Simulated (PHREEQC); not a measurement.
Part of a PHREEQC output (ion-association model, phreeqc.dat) (species under 1e-09 mol/kgw left out):

```
Initial solution 1.

-----------------------------Solution composition------------------------------

	Elements           Molality       Moles

	F                 1.985e-02   1.985e-02
	K                 4.500e-04   4.500e-04
	Si                7.500e-04   7.500e-04

----------------------------Description of solution----------------------------

                                       pH  =   2.456      Charge balance
                                       pe  =   4.000
    Specific Conductance (µS/cm,  25°C)  = 1410
                        Density (g/cm³)  =   0.99728
                               Volume (L)  =   1.00316
                        Activity of water  =   1.000
                 Ionic strength (mol/kgw)  =   4.951e-03
                       Mass of water (kg)  =   1.000e+00
                 Total alkalinity (eq/kg)  =  -1.940e-02
                       Temperature (°C)  =  25.00
                  Electrical balance (eq)  =   1.301e-18
 Percent error, 100*(Cat-|An|)/(Cat+|An|)  =   0.00
                               Iterations  =  10
                                  Total H  = 1.110288e+02
                                  Total O  = 5.550622e+01

----------------------------Distribution of species----------------------------

                                               Log       Log       Log    mole V
   Species          Molality    Activity  Molality  Activity     Gamma  cm³/mol

   H+              3.751e-03   3.503e-03    -2.426    -2.456    -0.030      0.00
   H2O             5.551e+01   9.997e-01     1.744    -0.000     0.000     18.07
F             1.985e-02
   HF              1.253e-02   1.254e-02    -1.902    -1.902     0.000     12.50
   F-              2.577e-03   2.387e-03    -2.589    -2.622    -0.033     -1.28
   SiF6-2          7.500e-04   5.577e-04    -3.125    -3.254    -0.129     42.72
   HF2-            1.239e-04   1.149e-04    -3.907    -3.940    -0.033     22.10
K             4.500e-04
   K+              4.500e-04   4.170e-04    -3.347    -3.380    -0.033      9.04
Si            7.500e-04
   SiF6-2          7.500e-04   5.577e-04    -3.125    -3.254    -0.129     42.72
   H4SiO4          1.320e-08   1.321e-08    -7.880    -7.879     0.000     52.08

------------------------------Saturation indices-------------------------------

  Phase               SI** log IAP   log K(298 K,   1 atm)

  Chalcedony       -4.33     -7.88   -3.55  SiO2
  H2(g)           -12.96    -16.06   -3.10  H2
  H2O(g)           -1.50     -0.00    1.50  H2O
  O2(g)           -57.37    -60.26   -2.89  O2
  Quartz           -3.90     -7.88   -3.98  SiO2
  SiO2(a)          -5.17     -7.88   -2.71  SiO2

**For a gas, SI = log10(fugacity). Fugacity = pressure * phi / 1 atm.
  For ideal gases, phi = 1.
```

**Question.** What share of the F does its main species hold, and what mean charge does dissolved F carry?

**Answer.** HF holds 63 % of the F; over all its species the charge per F is -0.21.

No solid was allowed to form. Species that the database lacks are ignored. SiF6-2 is the database's only silicon fluoride. Rows of some solids may be left out of the saturation table. The pe isn't typed and stays at its default of 4, so the indices of metals, sulfur and redox gases mean little. The printed conductance leaves out ions that have no diffusion coefficient in the database.
